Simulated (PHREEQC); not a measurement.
PHREEQC input (ion-association model, wateq4f.dat):

```
SOLUTION 1
  temp 10
  units mmol/kgw
  pH 7 charge
  Cs 3.2
  B 0.05
END
```

Output (species under 1e-10 mol/kgw left out):

```
Initial solution 1.

-----------------------------Solution composition------------------------------

	Elements           Molality       Moles

	B                 5.000e-05   5.000e-05
	Cs                3.200e-03   3.200e-03

----------------------------Description of solution----------------------------

                                       pH  =  12.006      Charge balance
                                       pe  =   4.000
                        Activity of water  =   1.000
                 Ionic strength (mol/kgw)  =   3.200e-03
                       Mass of water (kg)  =   1.000e+00
                 Total alkalinity (eq/kg)  =   3.200e-03
                       Temperature (°C)  =  10.00
                  Electrical balance (eq)  =  -4.337e-19
 Percent error, 100*(Cat-|An|)/(Cat+|An|)  =  -0.00
                               Iterations  =   9
                                  Total H  = 1.110157e+02
                                  Total O  = 5.550952e+01

----------------------------Distribution of species----------------------------

                                               Log       Log       Log    mole V
   Species          Molality    Activity  Molality  Activity     Gamma  cm³/mol

   OH-             3.150e-03   2.964e-03    -2.502    -2.528    -0.026     (0)
   H2O             5.551e+01   9.999e-01     1.744    -0.000     0.000     18.02
B             5.000e-05
   H2BO3-          4.989e-05   4.689e-05    -4.302    -4.329    -0.027     (0)
   H3BO3           1.072e-07   1.073e-07    -6.970    -6.969     0.000     (0)
Cs            3.200e-03
   Cs+             3.200e-03   3.013e-03    -2.495    -2.521    -0.026     (0)

------------------------------Saturation indices-------------------------------

  Phase               SI** log IAP   log K(283 K,   1 atm)

  H2(g)           -32.01    -35.09   -3.08  H2
  H2O(g)           -1.92     -0.00    1.92  H2O
  O2(g)           -24.53    -27.29   -2.77  O2

**For a gas, SI = log10(fugacity). Fugacity = pressure * phi / 1 atm.
  For ideal gases, phi = 1.
```

No solid was allowed to form. Away from 25 °C the constants follow the database's enthalpies or fits; those with neither stay at their 25 °C values. Rows of some solids may be left out of the saturation table. The pe isn't typed and stays at its default of 4, so the indices of metals, sulfur and redox gases mean little. Solids whose constants lack an enthalpy keep their 25 °C log K in the table.
